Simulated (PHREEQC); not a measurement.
PHREEQC input (ion-association model, wateq4f.dat):

```
SOLUTION 1
  temp 11
  units mol/kgw
  pH 7 charge
  Cl 0.00895
  Sr 0.004
  S(6) 9.1e-05
  Na 0.000182
  K 0.00095
END
```

Output (species under 1e-12 mol/kgw left out):

```
Initial solution 1.

-----------------------------Solution composition------------------------------

	Elements           Molality       Moles

	Cl                8.950e-03   8.950e-03
	K                 9.500e-04   9.500e-04
	Na                1.820e-04   1.820e-04
	S(6)              9.100e-05   9.100e-05
	Sr                4.000e-03   4.000e-03

----------------------------Description of solution----------------------------

                                       pH  =   7.236      Charge balance
                                       pe  =   4.000
                        Activity of water  =   1.000
                 Ionic strength (mol/kgw)  =   1.315e-02
                       Mass of water (kg)  =   1.000e+00
                 Total alkalinity (eq/kg)  =  -8.231e-17
                       Temperature (°C)  =  11.00
                  Electrical balance (eq)  =  -1.467e-12
 Percent error, 100*(Cat-|An|)/(Cat+|An|)  =  -0.00
                               Iterations  =   3
                                  Total H  = 1.110124e+02
                                  Total O  = 5.550658e+01

----------------------------Distribution of species----------------------------

                                               Log       Log       Log    mole V
   Species          Molality    Activity  Molality  Activity     Gamma  cm³/mol

   H+              6.410e-08   5.809e-08    -7.193    -7.236    -0.043      0.00
   OH-             6.178e-08   5.500e-08    -7.209    -7.260    -0.051     (0)
   H2O             5.551e+01   9.998e-01     1.744    -0.000     0.000     18.02
Cl            8.950e-03
   Cl-             8.950e-03   7.970e-03    -2.048    -2.099    -0.050     (0)
K             9.500e-04
   K+              9.498e-04   8.458e-04    -3.022    -3.073    -0.050     (0)
   KSO4-           2.350e-07   2.106e-07    -6.629    -6.676    -0.048     (0)
Na            1.820e-04
   Na+             1.820e-04   1.626e-04    -3.740    -3.789    -0.049     (0)
   NaSO4-          3.795e-08   3.401e-08    -7.421    -7.468    -0.048     (0)
S(6)          9.100e-05
   SO4-2           7.146e-05   4.580e-05    -4.146    -4.339    -0.193     (0)
   SrSO4           1.927e-05   1.933e-05    -4.715    -4.714     0.001     (0)
   KSO4-           2.350e-07   2.106e-07    -6.629    -6.676    -0.048     (0)
   NaSO4-          3.795e-08   3.401e-08    -7.421    -7.468    -0.048     (0)
   HSO4-           2.173e-10   1.942e-10    -9.663    -9.712    -0.049     (0)
Sr            4.000e-03
   Sr+2            3.981e-03   2.573e-03    -2.400    -2.590    -0.189     (0)
   SrSO4           1.927e-05   1.933e-05    -4.715    -4.714     0.001     (0)
   SrOH+           2.538e-09   2.271e-09    -8.596    -8.644    -0.048     (0)

------------------------------Saturation indices-------------------------------

  Phase               SI** log IAP   log K(284 K,   1 atm)

  Celestite        -0.30     -6.93   -6.63  SrSO4
  H2(g)           -22.47    -25.56   -3.09  H2
  H2O(g)           -1.89     -0.00    1.89  H2O
  Halite           -7.44     -5.89    1.55  NaCl
  Mirabilite      -10.12    -11.92   -1.80  Na2SO4:10H2O
  O2(g)           -43.23    -46.00   -2.78  O2
  Thenardite      -11.76    -11.92   -0.16  Na2SO4

**For a gas, SI = log10(fugacity). Fugacity = pressure * phi / 1 atm.
  For ideal gases, phi = 1.
```

No solid was allowed to form. Away from 25 °C the constants follow the database's enthalpies or fits; those with neither stay at their 25 °C values. Rows of some solids may be left out of the saturation table. The pe isn't typed and stays at its default of 4, so the indices of metals, sulfur and redox gases mean little. Solids whose constants lack an enthalpy keep their 25 °C log K in the table.
